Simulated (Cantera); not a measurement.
Input (Python, Cantera) and output of one run.

```python
import numpy as np
import cantera as ct

gas_names = """
    C CCL CCL2 CCL3 CCL4 CH CHCL CHCL3 CH2 CH2CL2 CH3 CH3CL CH4 C2 C2CL2 C2CL4 C2CL6 C2H C2HCL
    C2H2,acetylene C2H2,vinylidene C2H3,vinyl C2H4 C2H5 C2H6 C3 C3H3,propargyl C3H4,allene C3H4,propyne
    C3H4,cyclo- C3H5,allyl C3H6,propylene C3H6,cyclo- C3H7,n-propyl C3H7,i-propyl C3H8 C4 C4H2
    C4H4,1,3-cyclo- C4H6,butadiene C4H6,2-butyne C4H6,cyclo- C4H8,1-butene C4H8,cis2-buten
    C4H8,tr2-butene C4H8,isobutene C4H8,cyclo- C4H9,n-butyl C4H9,i-butyl C4H9,s-butyl C4H9,t-butyl
    C4H10,isobutane C4H10,n-butane C5 C5H6,1,3cyclo- C5H8,cyclo- C5H10,1-pentene C5H10,cyclo-
    C5H11,pentyl C5H11,t-pentyl C5H12,n-pentane C5H12,i-pentane CH3C(CH3)2CH3 C6H2 C6H5,phenyl C6H6
    C6H10,cyclo- C6H12,1-hexene C6H12,cyclo- C6H13,n-hexyl C7H7,benzyl C7H8 C7H14,1-heptene
    C7H15,n-heptyl C7H16,n-heptane C8H8,styrene C8H10,ethylbenz C8H16,1-octene C8H17,n-octyl
    C8H18,isooctane C8H18,n-octane C9H19,n-nonyl C10H8,naphthale C10H21,n-decyl C12H9,o-bipheny
    C12H10,bipheny CL CL2 H HCL H2
""".split()
cond_names = """
    C(gr) C6H6(L) C7H8(L) C8H18(L),n-octa
""".split()


def load(file, names, dense=False):
    # The tables refer to 1 bar. Condensed volumes are neglected.
    table = {s.name: s for s in ct.Species.list_from_file(file)}
    out = []
    for n in names:
        d = dict(table[n].input_data)
        d["thermo"] = dict(d["thermo"], **{"reference-pressure": 1e5})
        if dense:
            d["equation-of-state"] = {"model": "constant-volume", "density": "1e6 g/cm^3"}
        out.append(ct.Species.from_dict(d))
    return out


gas = ct.Solution(thermo="ideal-gas", species=load("nasa_gas.yaml", gas_names))
cond = {s.name: ct.Solution(thermo="fixed-stoichiometry", species=[s], name=s.name)
        for s in load("nasa_condensed.yaml", cond_names, dense=True)}
atoms = {
    'CCl4': {'C': 1, 'CL': 4},
    'H2': {'H': 2},
}
top_T = {'C(gr)': 4500}  # K; cautious upper limits of use, not melting points


def equilibrate(T, P, feed):
    n = {}
    for name, mol in feed.items():
        for a, k in atoms[name].items():
            n[a] = n.get(a, 0.0) + k * mol
    gas.TPX = T, P, n
    mass = sum(n.values()) * gas.mean_molecular_weight
    gas.equilibrate("TP")
    valid = [c for c in cond.values() if c.min_temp <= T <= top_T.get(c.name, c.max_temp)]
    mix = ct.Mixture([(gas, mass / gas.mean_molecular_weight)] + [(c, 0.0) for c in valid])
    mix.T, mix.P = T, P
    mix.equilibrate("TP", solver="vcs", rtol=1e-11, max_steps=5000)
    return mix


results = []
feed = {'CCl4': 1, 'H2': 0.2}  # mol
P = 42000  # Pa
for T in [2098, 2198, 2298, 2398, 2498, 2598, 2698, 2798, 2898, 2998, 3098, 3198, 3298]:
    mix = equilibrate(T, P, feed)
    results.append((T, P, feed, dict(zip(mix.species_names, mix.species_moles))))
    x = sorted(zip(gas.X, gas.species_names), reverse=True)
    print(f"T = {T:g} K  P = {P:g} Pa  gas = {mix.phase_moles(0):.4g} mol")
    print("   x: " + "  ".join(f"{s} {v:.3e}" for v, s in x if v > 0.0001))
    print("   condensed (mol): " + ("  ".join(f"{mix.phase(i).name} {mix.phase_moles(i):.4g}"
          for i in range(1, mix.n_phases) if mix.phase_moles(i) > 1e-12) or "none"))
```

It prints:

```
T = 2098 K  P = 42000 Pa  gas = 3.378 mol
   x: CL 6.976e-01  CL2 1.837e-01  HCL 1.184e-01  C2CL2 2.182e-04
   condensed (mol): C(gr) 0.9984
T = 2198 K  P = 42000 Pa  gas = 3.584 mol
   x: CL 7.723e-01  CL2 1.158e-01  HCL 1.116e-01  C2CL2 2.387e-04
   condensed (mol): C(gr) 0.9982
T = 2298 K  P = 42000 Pa  gas = 3.733 mol
   x: CL 8.213e-01  HCL 1.071e-01  CL2 7.131e-02  C2CL2 2.429e-04
   condensed (mol): C(gr) 0.998
T = 2398 K  P = 42000 Pa  gas = 3.831 mol
   x: CL 8.514e-01  HCL 1.043e-01  CL2 4.388e-02  C2CL2 2.366e-04
   condensed (mol): C(gr) 0.998
T = 2498 K  P = 42000 Pa  gas = 3.893 mol
   x: CL 8.696e-01  HCL 1.026e-01  CL2 2.738e-02  C2CL2 2.250e-04  H 1.233e-04
   condensed (mol): C(gr) 0.998
T = 2598 K  P = 42000 Pa  gas = 3.932 mol
   x: CL 8.806e-01  HCL 1.014e-01  CL2 1.747e-02  H 2.785e-04  C2CL2 2.116e-04
   condensed (mol): C(gr) 0.9979
T = 2698 K  P = 42000 Pa  gas = 3.957 mol
   x: CL 8.873e-01  HCL 1.004e-01  CL2 1.142e-02  H 5.956e-04  C2CL2 1.980e-04
   condensed (mol): C(gr) 0.9977
T = 2798 K  P = 42000 Pa  gas = 3.974 mol
   x: CL 8.915e-01  HCL 9.919e-02  CL2 7.663e-03  H 1.207e-03  C2CL2 1.850e-04
   condensed (mol): C(gr) 0.9968
T = 2898 K  P = 42000 Pa  gas = 3.989 mol
   x: CL 8.941e-01  HCL 9.748e-02  CL2 5.268e-03  H 2.320e-03  C3 2.406e-04  H2 1.734e-04  C2CL2 1.730e-04
   condensed (mol): C(gr) 0.9941
T = 2998 K  P = 42000 Pa  gas = 4.007 mol
   x: CL 8.956e-01  HCL 9.478e-02  H 4.227e-03  CL2 3.704e-03  C3 7.271e-04  H2 3.047e-04  C2CL2 1.619e-04  C2HCL 1.314e-04  C 1.184e-04
   condensed (mol): C(gr) 0.9867
T = 3098 K  P = 42000 Pa  gas = 4.031 mol
   x: CL 8.958e-01  HCL 9.056e-02  H 7.280e-03  CL2 2.657e-03  C3 2.040e-03  H2 4.983e-04  C 2.976e-04  C2 2.113e-04  C2HCL 1.852e-04  C2CL2 1.516e-04  C2H 1.174e-04
   condensed (mol): C(gr) 0.9667
T = 3198 K  P = 42000 Pa  gas = 4.072 mol
   x: CL 8.935e-01  HCL 8.423e-02  H 1.180e-02  C3 5.352e-03  CL2 1.935e-03  H2 7.491e-04  C 7.056e-04  C2 5.654e-04  C2H 2.816e-04  C2HCL 2.479e-04  C5 1.719e-04  CCL 1.521e-04  C2CL2 1.417e-04
   condensed (mol): C(gr) 0.9162
T = 3298 K  P = 42000 Pa  gas = 4.145 mol
   x: CL 8.860e-01  HCL 7.532e-02  H 1.791e-02  C3 1.321e-02  C 1.587e-03  C2 1.423e-03  CL2 1.420e-03  H2 1.019e-03  C2H 6.166e-04  C5 5.493e-04  C2HCL 3.118e-04  CCL 2.272e-04  C2H2,acetylene 1.390e-04  C2CL2 1.311e-04
   condensed (mol): C(gr) 0.7932
```

Method: chemical equilibrium by Gibbs-energy minimisation in Cantera with the NASA 1993 tables (ideal gas, pure condensed phases). The tables' values for CCl are old estimates; treat these amounts as uncertain.
